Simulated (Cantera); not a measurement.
An adiabatic, constant-pressure homogeneous reactor starts with 10.4 % CH4, 18.8 % O2, 70.8 % N2, at 1450 K and 2930 Torr.

Cantera simulation using GRI-Mech 3.0 (53 species, 325 reactions); the numbers are that mechanism's predictions, not measurements.

x: mole fraction; the columns are a selection and need not sum to one.

```json
[
 {"t (s)": "4.00e-6", "T (K)": "1450", "x CH4": "0.104", "x O2": "0.188", "x H2O2": "1.71e-8", "x CH2O": "3.78e-8", "x CO2": "1.47e-12", "x C2H6": "2.07e-10"},
 {"t (s)": "1.14e-5", "T (K)": "1450", "x CH4": "0.104", "x O2": "0.188", "x H2O2": "7.49e-8", "x CH2O": "3.63e-7", "x CO2": "3.61e-11", "x C2H6": "6.19e-9"},
 {"t (s)": "3.24e-5", "T (K)": "1450", "x CH4": "0.103", "x O2": "0.188", "x H2O2": "2.04e-7", "x CH2O": "4.30e-6", "x CO2": "1.41e-9", "x C2H6": "2.67e-7"},
 {"t (s)": "9.24e-5", "T (K)": "1450", "x CH4": "0.103", "x O2": "0.188", "x H2O2": "?", "x CH2O": "?", "x CO2": "?", "x C2H6": "?"},
 {"t (s)": "0.000263", "T (K)": "1454", "x CH4": "0.102", "x O2": "0.188", "x H2O2": "8.66e-7", "x CH2O": "0.000430", "x CO2": "1.33e-6", "x C2H6": "0.000211"},
 {"t (s)": "0.000750", "T (K)": "2787", "x CH4": "<1e-12", "x O2": "0.0130", "x H2O2": "4.35e-7", "x CH2O": "1.53e-9", "x CO2": "0.0501", "x C2H6": "<1e-12"},
 {"t (s)": "0.00213", "T (K)": "2828", "x CH4": "<1e-12", "x O2": "0.00918", "x H2O2": "4.12e-7", "x CH2O": "1.57e-9", "x CO2": "0.0519", "x C2H6": "<1e-12"},
 {"t (s)": "0.00608", "T (K)": "2827", "x CH4": "<1e-12", "x O2": "0.00914", "x H2O2": "4.11e-7", "x CH2O": "1.58e-9", "x CO2": "0.0519", "x C2H6": "<1e-12"},
 {"t (s)": "0.0173", "T (K)": "2827", "x CH4": "<1e-12", "x O2": "0.00914", "x H2O2": "4.11e-7", "x CH2O": "1.58e-9", "x CO2": "0.0519", "x C2H6": "<1e-12"},
 {"t (s)": "0.0493", "T (K)": "2827", "x CH4": "<1e-12", "x O2": "0.00914", "x H2O2": "4.11e-7", "x CH2O": "1.58e-9", "x CO2": "0.0519", "x C2H6": "<1e-12"},
 {"t (s)": "0.140", "T (K)": "2827", "x CH4": "<1e-12", "x O2": "0.00914", "x H2O2": "4.11e-7", "x CH2O": "1.58e-9", "x CO2": "0.0519", "x C2H6": "<1e-12"},
 {"t (s)": "0.400", "T (K)": "2827", "x CH4": "<1e-12", "x O2": "0.00914", "x H2O2": "4.11e-7", "x CH2O": "1.58e-9", "x CO2": "0.0519", "x C2H6": "<1e-12"}
]
```

### Question
What belongs in the gaps?

### Answer

- 9.24e-5, x H2O2: 3.04e-7
- 9.24e-5, x CH2O: 5.61e-5
- 9.24e-5, x CO2: 6.72e-8
- 9.24e-5, x C2H6: 1.38e-5
